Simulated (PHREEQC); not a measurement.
A made-up water analysis in mg/kgw, 25 °C, pH 5.81, pe 10.2: Na 6.09; K 1.23; Ca 3.95; Mg 0.15; Cl 3.04; S(6) as SO4 13.6; Alkalinity as HCO3 8.18; Ba 1.44; Ni 0.0148; Pb 0.0252.

Valence states are taken as typed.

Computed with PHREEQC (ion-association model, wateq4f.dat).

Each row changes one thing in this solution. Precipitation was switched off in this run.

```json
[
 {"case": "as made", "CO2 (mol/kgw)": "0.000457", "HCO3- (mol/kgw)": "0.000135", "Ba+2 (mol/kgw)": "9.94e-6", "CaSO4 (mol/kgw)": "2.08e-6", "BaSO4 (mol/kgw)": "5.38e-7", "Ni+2 (mol/kgw)": "2.37e-7", "SI of Barite (BaSO4)": "+1.00", "SI of Cerrusite (PbCO3)": "-2.33"},
 {"case": "pH from 5.81 to 5.5 at the same alkalinity", "CO2 (mol/kgw)": "0.000945", "HCO3- (mol/kgw)": "0.000137", "Ba+2 (mol/kgw)": "9.94e-6", "CaSO4 (mol/kgw)": "2.08e-6", "BaSO4 (mol/kgw)": "5.38e-7", "Ni+2 (mol/kgw)": "2.40e-7", "SI of Barite (BaSO4)": "+1.00", "SI of Cerrusite (PbCO3)": "-2.62"},
 {"case": "Alkalinity from 8.18 to 16.4 mg/kgw", "CO2 (mol/kgw)": "0.000910", "HCO3- (mol/kgw)": "0.000270", "Ba+2 (mol/kgw)": "9.93e-6", "CaSO4 (mol/kgw)": "2.05e-6", "BaSO4 (mol/kgw)": "5.33e-7", "Ni+2 (mol/kgw)": "2.28e-7", "SI of Barite (BaSO4)": "+1.00", "SI of Cerrusite (PbCO3)": "-2.08"},
 {"case": "pH from 5.81 to 6.11 at the same alkalinity", "CO2 (mol/kgw)": "0.000228", "HCO3- (mol/kgw)": "0.000135", "Ba+2 (mol/kgw)": "9.94e-6", "CaSO4 (mol/kgw)": "2.08e-6", "BaSO4 (mol/kgw)": "5.38e-7", "Ni+2 (mol/kgw)": "2.31e-7", "SI of Barite (BaSO4)": "+1.00", "SI of Cerrusite (PbCO3)": "-2.06"},
 {"case": "all concentrations times 2 at the same typed pH", "CO2 (mol/kgw)": "0.000899", "HCO3- (mol/kgw)": "0.000270", "Ba+2 (mol/kgw)": "1.91e-5", "CaSO4 (mol/kgw)": "7.31e-6", "BaSO4 (mol/kgw)": "1.85e-6", "Ni+2 (mol/kgw)": "4.51e-7", "SI of Barite (BaSO4)": "+1.54", "SI of Cerrusite (PbCO3)": "-1.82"}
]
```

Some of these states are supersaturated (in Barite, for instance).
